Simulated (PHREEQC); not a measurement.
PHREEQC input (ion-association model, phreeqc.dat):

```
SOLUTION 1
  temp 25
  pressure 100
  units mol/kgw
  pH 7 charge
  C(4) 0.16
  K 0.32
  N(5) 0.0048
  Al 0.0016
END
```

Output:

```
Initial solution 1.

-----------------------------Solution composition------------------------------

	Elements           Molality       Moles

	Al                1.600e-03   1.600e-03
	C(4)              1.600e-01   1.600e-01
	K                 3.200e-01   3.200e-01
	N(5)              4.800e-03   4.800e-03

----------------------------Description of solution----------------------------

                                       pH  =  11.065      Charge balance
                                       pe  =   4.000
    Specific Conductance (µS/cm,  25°C)  = 28934
                        Density (g/cm³)  =   1.02080
                               Volume (L)  =   1.00177
                        Activity of water  =   0.992
                 Ionic strength (mol/kgw)  =   4.716e-01
                       Mass of water (kg)  =   1.000e+00
                 Total alkalinity (eq/kg)  =   3.200e-01
                       Total CO2 (mol/kg)  =   1.600e-01
                       Temperature (°C)  =  25.00
                           Pressure (atm)  = 100.00
                  Electrical balance (eq)  =   1.806e-13
 Percent error, 100*(Cat-|An|)/(Cat+|An|)  =   0.00
                               Iterations  =  11
                                  Total H  = 1.110292e+02
                                  Total O  = 5.600900e+01

----------------------------Distribution of species----------------------------

                                               Log       Log       Log    mole V
   Species          Molality    Activity  Molality  Activity     Gamma  cm³/mol

   OH-             1.985e-03   1.267e-03    -2.702    -2.897    -0.195     -2.63
   H+              1.122e-11   8.608e-12   -10.950   -11.065    -0.115      0.00
   H2O             5.551e+01   9.917e-01     1.744    -0.004     0.000     17.99
Al            1.600e-03
   Al(OH)4-        1.600e-03   1.074e-03    -2.796    -2.969    -0.173     (0)
   Al(OH)3         4.127e-09   4.601e-09    -8.384    -8.337     0.047     (0)
   Al(OH)2+        3.619e-13   2.520e-13   -12.441   -12.599    -0.157     (0)
   AlOH+2          1.225e-18   2.880e-19   -17.912   -18.541    -0.629    -25.76
   Al+3            2.680e-24   2.470e-25   -23.572   -24.607    -1.035    -39.11
C(4)          1.600e-01
   CO3-2           1.516e-01   3.566e-02    -0.819    -1.448    -0.629     -1.75
   HCO3-           8.385e-03   5.839e-03    -2.077    -2.234    -0.157     26.46
   CO2             9.205e-08   1.026e-07    -7.036    -6.989     0.047     34.39
   (CO2)2          1.734e-16   1.933e-16   -15.761   -15.714     0.047     68.77
H(0)          8.386e-34
   H2              4.193e-34   4.674e-34   -33.377   -33.330     0.047     28.56
K             3.200e-01
   K+              3.200e-01   2.077e-01    -0.495    -0.683    -0.188      9.86
N(5)          4.800e-03
   NO3-            4.800e-03   2.974e-03    -2.319    -2.527    -0.208     30.01
O(0)          2.735e-26
   O2              1.368e-26   1.524e-26   -25.864   -25.817     0.047     30.26

------------------------------Saturation indices-------------------------------

  Phase               SI** log IAP   log K(298 K, 100 atm)

  Al(OH)3(a)       -2.20      8.58   10.77  Al(OH)3
  CO2(g)           -5.46     -6.99   -1.53  CO2
  Gibbsite          0.44      8.58    8.14  Al(OH)3
  H2(g)           -30.18    -33.33   -3.15  H2
  H2O(g)           -1.47     -0.00    1.47  H2O
  O2(g)           -22.87    -25.82   -2.95  O2

**For a gas, SI = log10(fugacity). Fugacity = pressure * phi / 1 atm.
  For ideal gases, phi = 1.
```

Precipitation was switched off in this run. Saturation is exceeded, for instance for Gibbsite (slow to form); the values hold only as long as no solid forms. Complexes and solids missing from the database can't appear. Under pressure, the constants of complexes without a molar volume in the database are unreliable. Rows of some solids may be left out of the saturation table. The pe isn't typed and stays at its default of 4, so the indices of metals, sulfur and redox gases mean little. Solids without a molar volume get a wrong pressure term in the table.
